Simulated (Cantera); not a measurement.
Feed: 1 mol SiCl₄, 1.3 mol C₂H₂, a varied amount of H₂, held at 2.55 Torr.

These are equilibrium values from Cantera (NASA tables, ideal gas, pure condensed phases), not measurements of a reactor. Candidate condensed phases: C, C₆H₆, C₇H₈, C₈H₁₈, Si, SiC; 109 gas species. The tables' values for SiCl₃ are old estimates. Equilibrium is a limit: real reactors are often held back by kinetics, nucleation or transport.

Stable condensed phases, one row left out:

```
T in K \ n(H₂) in mol
           63  100  170  280  460  760 1300
   2098     A    A    A    B    B    B    C
   1948     A    A    A    A    A    A    A
   1873     A    A    A    A    A    A    A
   1798     A    A    A    A    A    A    A
   1723     A    A    A    A    A    A    A
   1648     A    A    A    A    A    A    A
   1573     A    A    A    A    A    A    A
   1498     A    A    A    A    A    A    A
   1423     A    A    A    A    A    A    A
   1348     A    A    A    A    A    A    A
   1273     A    A    A    A    A    A    A
```

A: C + SiC; B: C; C: gas only.

### Question
Give the row for 2023 K.

### Answer
63: C + SiC; 100: C + SiC; 170: C + SiC; 280: C + SiC; 460: C + SiC; 760: C + SiC; 1300: C.
